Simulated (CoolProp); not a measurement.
A single-stage vapour-compression cycle with the fluid: evaporating at 269.15 K (dew point), condensing at 338.15 K (bubble point), superheat 5 K, subcooling 0 K, compressor efficiency 0.8, no pressure losses. The same conditions are run with several fluids, on thermodynamics alone (safety and materials aside).

Computed with CoolProp (reference Helmholtz-energy equation of state of each fluid (fluoroethane (R161): Wu 2012; carbonyl sulfide: Lemmon 2006; R123: Younglove 1994; n-perfluoropentane: Gao 2022; R245fa: Akasaka 2015; isopentane: Lemmon 2006)).

```csv
fluid,cooling COP,pressure ratio,discharge temperature (K),refrigerating effect (kJ/kg),volumetric capacity (kJ/m³)
fluoroethane (R161),2.09,6.32,378.8,228,2010
carbonyl sulfide,___,5.34,410.3,___,___
R123,2.32,12.1,352.9,115,213
n-perfluoropentane,1.33,12.9,338.2,___,___
R245fa,___,___,345.7,119,316
isopentane,2.20,10.8,338.4,215,200
```

Problem. Complete the blanks.

Solution. 
- carbonyl sulfide, cooling COP: 2.15
- carbonyl sulfide, refrigerating effect (kJ/kg): 180
- carbonyl sulfide, volumetric capacity (kJ/m³): 3000
- n-perfluoropentane, refrigerating effect (kJ/kg): 30.5
- n-perfluoropentane, volumetric capacity (kJ/m³): 97.2
- R245fa, cooling COP: 2.17
- R245fa, pressure ratio: 12.0

The compression ends wet for: n-perfluoropentane.
